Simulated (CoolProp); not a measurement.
The fluid at 298.15 K and 0.834 MPa (stagnation) flows isentropically through a choked orifice. The same conditions are run with several fluids, on thermodynamics alone (safety and materials aside).

Values from CoolProp's reference Helmholtz-energy equation of state of each fluid (CH2F2 (R32): Tillner-Roth 1997; methane: Setzmann 1991; CH3F (R41): Lemmon 2006; CHF3 (R23): Penoncello 2003; normal hydrogen: Leachman 2009).

Q: Rank CH2F2 (R32), methane, CH3F (R41), CHF3 (R23), normal hydrogen by throat to inlet pressure ratio, highest first.

A: CHF3 (R23) (0.566), CH2F2 (R32) (0.558), CH3F (R41) (0.548), methane (0.542), normal hydrogen (0.524)

| fluid | mass flux (kg/(m² s)) | throat temperature (K) |
|---|---|---|
| CH2F2 (R32) | 2640 | 264.6 |
| methane | 1430 | 257.3 |
| CH3F (R41) | 2130 | 259.4 |
| CHF3 (R23) | 2960 | 269.5 |
| normal hydrogen | 516 | 247.1 |
